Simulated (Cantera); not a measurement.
Cantera run:

```python
import numpy as np
import cantera as ct

gas_names = [...]  # 113 gases of nasa_gas.yaml made of C, F, H, Si
cond_names = """
    C(gr) C6H6(L) C7H8(L) C8H18(L),n-octa Si(cr) Si(L) SiC(b)
""".split()


# ... load() reads the species with a 1 bar reference pressure and builds the phases ...
atoms = {
    'SiF4': {'Si': 1, 'F': 4},
    'CH4': {'C': 1, 'H': 4},
    'H2': {'H': 2},
}
top_T = {'C(gr)': 4500, 'SiC(b)': 3050}  # K; cautious upper limits of use, not melting points


# ... equilibrate(T, P, feed) seeds the gas with the atoms and calls Mixture.equilibrate('TP', solver="vcs", rtol=1e-11, max_steps=5000) ...
results = []
P = 140  # Pa
for T in [1325, 1375, 1425, 1475, 1525, 1575, 1625, 1675, 1725, 1775, 1825, 1875, 1925, 1975]:
    for m in [1.3, 3.5, 9.5, 26, 71, 190, 530, 1500]:
        feed = {'SiF4': 1, 'CH4': 1.9, 'H2': m}  # mol
        mix = equilibrate(T, P, feed)
        results.append((T, P, feed, dict(zip(mix.species_names, mix.species_moles))))

for T, P, feed, n in results:
    print(f"{T:7g} {feed['H2']:10.4g}  " + (" + ".join(c for c in cond_names if n.get(c, 0) > 1e-12) or "gas only"))
```

Result:

```
   1325        1.3  C(gr) + SiC(b)
   1325        3.5  C(gr) + SiC(b)
   1325        9.5  C(gr) + SiC(b)
   1325         26  C(gr) + SiC(b)
   1325         71  C(gr) + SiC(b)
   1325        190  C(gr) + SiC(b)
   1325        530  C(gr) + SiC(b)
   1325       1500  C(gr) + SiC(b)
   1375        1.3  C(gr) + SiC(b)
   1375        3.5  C(gr) + SiC(b)
   1375        9.5  C(gr) + SiC(b)
   1375         26  C(gr) + SiC(b)
   1375         71  C(gr) + SiC(b)
   1375        190  C(gr) + SiC(b)
   1375        530  C(gr) + SiC(b)
   1375       1500  C(gr) + SiC(b)
   1425        1.3  C(gr) + SiC(b)
   1425        3.5  C(gr) + SiC(b)
   1425        9.5  C(gr) + SiC(b)
   1425         26  C(gr) + SiC(b)
   1425         71  C(gr) + SiC(b)
   1425        190  C(gr) + SiC(b)
   1425        530  C(gr) + SiC(b)
   1425       1500  C(gr) + SiC(b)
   1475        1.3  C(gr)
   1475        3.5  C(gr) + SiC(b)
   1475        9.5  C(gr) + SiC(b)
   1475         26  C(gr) + SiC(b)
   1475         71  C(gr) + SiC(b)
   1475        190  C(gr) + SiC(b)
   1475        530  C(gr) + SiC(b)
   1475       1500  C(gr) + SiC(b)
   1525        1.3  C(gr)
   1525        3.5  C(gr) + SiC(b)
   1525        9.5  C(gr) + SiC(b)
   1525         26  C(gr) + SiC(b)
   1525         71  C(gr) + SiC(b)
   1525        190  C(gr) + SiC(b)
   1525        530  C(gr) + SiC(b)
   1525       1500  C(gr) + SiC(b)
   1575        1.3  C(gr)
   1575        3.5  C(gr)
   1575        9.5  C(gr) + SiC(b)
   1575         26  C(gr) + SiC(b)
   1575         71  C(gr) + SiC(b)
   1575        190  C(gr) + SiC(b)
   1575        530  C(gr) + SiC(b)
   1575       1500  C(gr) + SiC(b)
   1625        1.3  C(gr)
   1625        3.5  C(gr)
   1625        9.5  C(gr) + SiC(b)
   1625         26  C(gr) + SiC(b)
   1625         71  C(gr) + SiC(b)
   1625        190  C(gr) + SiC(b)
   1625        530  C(gr) + SiC(b)
   1625       1500  C(gr) + SiC(b)
   1675        1.3  C(gr)
   1675        3.5  C(gr)
   1675        9.5  C(gr) + SiC(b)
   1675         26  C(gr) + SiC(b)
   1675         71  C(gr) + SiC(b)
   1675        190  C(gr) + SiC(b)
   1675        530  C(gr) + SiC(b)
   1675       1500  C(gr) + SiC(b)
   1725        1.3  C(gr)
   1725        3.5  C(gr)
   1725        9.5  C(gr) + SiC(b)
   1725         26  C(gr) + SiC(b)
   1725         71  C(gr) + SiC(b)
   1725        190  C(gr) + SiC(b)
   1725        530  C(gr) + SiC(b)
   1725       1500  C(gr) + SiC(b)
   1775        1.3  C(gr)
   1775        3.5  C(gr)
   1775        9.5  C(gr) + SiC(b)
   1775         26  C(gr) + SiC(b)
   1775         71  C(gr) + SiC(b)
   1775        190  C(gr) + SiC(b)
   1775        530  C(gr) + SiC(b)
   1775       1500  C(gr) + SiC(b)
   1825        1.3  C(gr)
   1825        3.5  C(gr)
   1825        9.5  C(gr)
   1825         26  C(gr) + SiC(b)
   1825         71  C(gr) + SiC(b)
   1825        190  C(gr) + SiC(b)
   1825        530  C(gr) + SiC(b)
   1825       1500  C(gr) + SiC(b)
   1875        1.3  C(gr)
   1875        3.5  C(gr)
   1875        9.5  C(gr)
   1875         26  C(gr) + SiC(b)
   1875         71  C(gr) + SiC(b)
   1875        190  C(gr) + SiC(b)
   1875        530  C(gr) + SiC(b)
   1875       1500  C(gr) + SiC(b)
   1925        1.3  C(gr)
   1925        3.5  C(gr)
   1925        9.5  C(gr)
   1925         26  C(gr) + SiC(b)
   1925         71  C(gr) + SiC(b)
   1925        190  C(gr) + SiC(b)
   1925        530  C(gr) + SiC(b)
   1925       1500  C(gr) + SiC(b)
   1975        1.3  C(gr)
   1975        3.5  C(gr)
   1975        9.5  C(gr)
   1975         26  C(gr) + SiC(b)
   1975         71  C(gr) + SiC(b)
   1975        190  C(gr) + SiC(b)
   1975        530  C(gr) + SiC(b)
   1975       1500  gas only
```

Method: chemical equilibrium by Gibbs-energy minimisation in Cantera with the NASA 1993 tables (ideal gas, pure condensed phases). The tables' values for SiF2, SiF3 are old estimates.
